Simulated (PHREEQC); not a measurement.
Part of a PHREEQC output (ion-association model, phreeqc.dat) (species under 1e-09 mol/kgw left out):

```
Initial solution 1.

-----------------------------Solution composition------------------------------

	Elements           Molality       Moles

	B                 1.400e-03   1.400e-03
	Cl                2.100e-01   2.100e-01
	F                 3.196e-01   3.196e-01
	N(-3)             1.370e-01   1.370e-01
	Si                2.000e-02   2.000e-02

----------------------------Description of solution----------------------------

                                       pH  =   1.031      Charge balance
                                       pe  =   4.000
    Specific Conductance (µS/cm,  20°C)  = 46045
                        Density (g/cm³)  =   1.00545
                               Volume (L)  =   1.01136
                        Activity of water  =   0.988
                 Ionic strength (mol/kgw)  =   2.753e-01
                       Mass of water (kg)  =   1.000e+00
                 Total alkalinity (eq/kg)  =  -3.926e-01
                       Temperature (°C)  =  20.00
                  Electrical balance (eq)  =  -3.750e-10
 Percent error, 100*(Cat-|An|)/(Cat+|An|)  =  -0.00
                               Iterations  =  15
                                  Total H  = 1.118688e+02
                                  Total O  = 5.550622e+01

----------------------------Distribution of species----------------------------

                                               Log       Log       Log    mole V
   Species          Molality    Activity  Molality  Activity     Gamma  cm³/mol

   H+              1.183e-01   9.306e-02    -0.927    -1.031    -0.104      0.00
   H2O             5.551e+01   9.885e-01     1.744    -0.005     0.000     18.05
B             1.400e-03
   BF4-            1.398e-03   1.031e-03    -2.855    -2.987    -0.132     (0)
   BF3OH-          2.301e-06   1.697e-06    -5.638    -5.770    -0.132     (0)
   BF2(OH)2-       1.291e-08   9.517e-09    -7.889    -8.021    -0.132     (0)
Cl            2.100e-01
   Cl-             2.100e-01   1.457e-01    -0.678    -0.836    -0.159     18.35
F             3.196e-01
   HF              1.885e-01   2.009e-01    -0.725    -0.697     0.028     12.26
   SiF6-2          2.000e-02   5.374e-03    -1.699    -2.270    -0.571     44.00
   F-              2.304e-03   1.573e-03    -2.637    -2.803    -0.166     -0.94
   HF2-            1.577e-03   1.163e-03    -2.802    -2.934    -0.132     22.25
   BF4-            1.398e-03   1.031e-03    -2.855    -2.987    -0.132     (0)
   BF3OH-          2.301e-06   1.697e-06    -5.638    -5.770    -0.132     (0)
   BF2(OH)2-       1.291e-08   9.517e-09    -7.889    -8.021    -0.132     (0)
N(-3)         1.370e-01
   NH4+            1.370e-01   8.936e-02    -0.863    -1.049    -0.186     18.12
Si            2.000e-02
   SiF6-2          2.000e-02   5.374e-03    -1.699    -2.270    -0.571     44.00

------------------------------Saturation indices-------------------------------

  Phase               SI** log IAP   log K(293 K,   1 atm)

  Chalcedony       -8.11    -11.72   -3.61  SiO2
  H2(g)           -10.10    -13.19   -3.09  H2
  H2O(g)           -1.64     -0.01    1.63  H2O
  NH3(g)          -11.32     -9.42    1.90  NH3
  O2(g)           -64.80    -67.65   -2.85  O2
  Quartz           -7.66    -11.72   -4.06  SiO2
  SiO2(a)          -8.97    -11.72   -2.75  SiO2

**For a gas, SI = log10(fugacity). Fugacity = pressure * phi / 1 atm.
  For ideal gases, phi = 1.
```

Q: What share of the F does its main species hold, and what mean charge does dissolved F carry?

A: HF holds 59 % of the F; over all its species the charge per F is -0.14.

This is a speciation only: nothing precipitates in the calculation. SiF6-2 is the database's only silicon fluoride. Real BF4- forms and hydrolyses slowly; the run takes it at equilibrium. Rows of some solids may be left out of the saturation table. The pe isn't typed and stays at its default of 4, so the indices of metals, sulfur and redox gases mean little. The printed conductance leaves out ions that have no diffusion coefficient in the database.
